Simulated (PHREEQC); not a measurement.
PHREEQC input (ion-association model, wateq4f.dat):

```
SOLUTION_MASTER_SPECIES
  Tma  Tma+  0  Tma  74.145  # tetramethylammonium, taken as a free cation
SOLUTION_SPECIES
  Tma+ = Tma+
    -log_k 0
    -gamma 4.0 0
  PO4-3 + 3H+ = H3PO4  # constants of phreeqc.dat
    -log_k 21.721
    -delta_h -10.1 kJ
SOLUTION 1
  temp 35
  units mol/kgw
  pH 7 charge
  P 0.02
  Na 0.1667
  F 0.0067
  Cl 0.219
  Tma 0.079
END
```

Output (species under 1e-10 mol/kgw left out):

```
Initial solution 1.

-----------------------------Solution composition------------------------------

	Elements           Molality       Moles

	Cl                2.190e-01   2.190e-01
	F                 6.700e-03   6.700e-03
	Na                1.667e-01   1.667e-01
	P                 2.000e-02   2.000e-02
	Tma               7.900e-02   7.900e-02

----------------------------Description of solution----------------------------

                                       pH  =   4.733      Charge balance
                                       pe  =   4.000
                        Activity of water  =   0.992
                 Ionic strength (mol/kgw)  =   2.456e-01
                       Mass of water (kg)  =   1.000e+00
                 Total alkalinity (eq/kg)  =  -1.038e-13
                       Temperature (°C)  =  35.00
                  Electrical balance (eq)  =   3.771e-13
 Percent error, 100*(Cat-|An|)/(Cat+|An|)  =   0.00
                               Iterations  =   9
                                  Total H  = 1.110524e+02
                                  Total O  = 5.558622e+01

----------------------------Distribution of species----------------------------

                                               Log       Log       Log    mole V
   Species          Molality    Activity  Molality  Activity     Gamma  cm³/mol

   H+              2.352e-05   1.851e-05    -4.629    -4.733    -0.104      0.00
   OH-             1.604e-09   1.100e-09    -8.795    -8.959    -0.164     (0)
   H2O             5.551e+01   9.917e-01     1.744    -0.004     0.000     18.12
Cl            2.190e-01
   Cl-             2.190e-01   1.515e-01    -0.660    -0.819    -0.160     (0)
F             6.700e-03
   F-              6.273e-03   4.304e-03    -2.203    -2.366    -0.164     (0)
   NaF             2.840e-04   3.005e-04    -3.547    -3.522     0.025     (0)
   HF              1.357e-04   1.436e-04    -3.868    -3.843     0.025     (0)
   HF2-            3.689e-06   2.531e-06    -5.433    -5.597    -0.164     (0)
   H2F2            3.515e-08   3.720e-08    -7.454    -7.430     0.025     (0)
Na            1.667e-01
   Na+             1.664e-01   1.214e-01    -0.779    -0.916    -0.137     (0)
   NaF             2.840e-04   3.005e-04    -3.547    -3.522     0.025     (0)
   NaHPO4-         1.655e-05   1.208e-05    -4.781    -4.918    -0.137     (0)
P             2.000e-02
   H2PO4-          1.975e-02   1.442e-02    -1.704    -1.841    -0.137     (0)
   HPO4-2          1.881e-04   5.107e-05    -3.726    -4.292    -0.566     (0)
   H3PO4           4.168e-05   4.411e-05    -4.380    -4.355     0.025     (0)
   NaHPO4-         1.655e-05   1.208e-05    -4.781    -4.918    -0.137     (0)
Tma           7.900e-02
   Tma+            7.900e-02   5.522e-02    -1.102    -1.258    -0.156     (0)

------------------------------Saturation indices-------------------------------

  Phase               SI** log IAP   log K(308 K,   1 atm)

  H2(g)           -17.47    -20.66   -3.19  H2
  H2O(g)           -1.26     -0.00    1.26  H2O
  Halite           -3.34     -1.74    1.60  NaCl
  O2(g)           -44.99    -47.95   -2.96  O2

**For a gas, SI = log10(fugacity). Fugacity = pressure * phi / 1 atm.
  For ideal gases, phi = 1.
```

This is a speciation only: nothing precipitates in the calculation. (CH3)4N+ isn't in the database: it is added as a free cation with an ion size of 4 Å. H3PO4, which wateq4f.dat lacks, is added to it with the constant of phreeqc.dat. Rows of some solids may be left out of the saturation table. The pe isn't typed and stays at its default of 4, so the indices of metals, sulfur and redox gases mean little. Solids whose constants lack an enthalpy keep their 25 °C log K in the table.
